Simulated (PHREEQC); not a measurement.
Part of a PHREEQC output (ion-association model, wateq4f.dat) (species under 1e-09 mol/kgw left out):

```
Initial solution 1.

-----------------------------Solution composition------------------------------

	Elements           Molality       Moles

	Cl                6.700e-03   6.700e-03
	Na                2.770e-02   2.770e-02
	S(6)              2.100e-02   2.100e-02

----------------------------Description of solution----------------------------

                                       pH  =   1.972      Charge balance
                                       pe  =   4.000
                        Activity of water  =   0.999
                 Ionic strength (mol/kgw)  =   5.123e-02
                       Mass of water (kg)  =   1.000e+00
                 Total alkalinity (eq/kg)  =  -2.100e-02
                       Temperature (°C)  =  35.00
                  Electrical balance (eq)  =   7.752e-12
 Percent error, 100*(Cat-|An|)/(Cat+|An|)  =   0.00
                               Iterations  =   9
                                  Total H  = 1.110334e+02
                                  Total O  = 5.559022e+01

----------------------------Distribution of species----------------------------

                                               Log       Log       Log    mole V
   Species          Molality    Activity  Molality  Activity     Gamma  cm³/mol

   H+              1.253e-02   1.065e-02    -1.902    -1.972    -0.070      0.00
   H2O             5.551e+01   9.989e-01     1.744    -0.000     0.000     18.12
Cl            6.700e-03
   Cl-             6.700e-03   5.416e-03    -2.174    -2.266    -0.092     (0)
Na            2.770e-02
   Na+             2.694e-02   2.207e-02    -1.570    -1.656    -0.087     (0)
   NaSO4-          7.595e-04   6.263e-04    -3.119    -3.203    -0.084     (0)
S(6)          2.100e-02
   SO4-2           1.177e-02   5.326e-03    -1.929    -2.274    -0.344     (0)
   HSO4-           8.474e-03   6.921e-03    -2.072    -2.160    -0.088     (0)
   NaSO4-          7.595e-04   6.263e-04    -3.119    -3.203    -0.084     (0)

------------------------------Saturation indices-------------------------------

  Phase               SI** log IAP   log K(308 K,   1 atm)

  H2(g)           -11.94    -15.14   -3.19  H2
  H2O(g)           -1.26     -0.00    1.26  H2O
  Halite           -5.53     -3.92    1.60  NaCl
  Mirabilite       -4.93     -5.59   -0.66  Na2SO4:10H2O
  O2(g)           -56.03    -58.98   -2.96  O2
  Thenardite       -5.39     -5.59   -0.19  Na2SO4

**For a gas, SI = log10(fugacity). Fugacity = pressure * phi / 1 atm.
  For ideal gases, phi = 1.
```

Problem. What share of the Na does its main species hold, and what mean charge does dissolved Na carry?

Solution. Na+ holds 97 % of the Na; over all its species the charge per Na is 0.95.

Precipitation was switched off in this run. Rows of some solids may be left out of the saturation table. The pe isn't typed and stays at its default of 4, so the indices of metals, sulfur and redox gases mean little. Solids whose constants lack an enthalpy keep their 25 °C log K in the table.
